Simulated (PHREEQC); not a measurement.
Synthetic water in mg/kgw, 25 °C, pH 1.98, pe 9.7:

```tsv
constituent	mg/kgw
Na	345
K	83.9
Ca	132
Mg	8.21
Cl	169
S(6) as SO4	1930
Si as SiO2	1.54
Cu(2)	7.57
Li	0.198
```

Valence states are taken as typed.

Model: ion-association model, phreeqc.dat, run in PHREEQC.

Q: Give the saturation index SI = log(IAP/K) of Halite (NaCl), Gypsum (CaSO4:2H2O), Quartz (SiO2), before anything precipitates. Which could form?

A: Halite -5.90; Gypsum -0.66; Quartz -0.61. All of them are undersaturated. (pH 1.98.)

A positive SI says that a solid can form, not how fast.
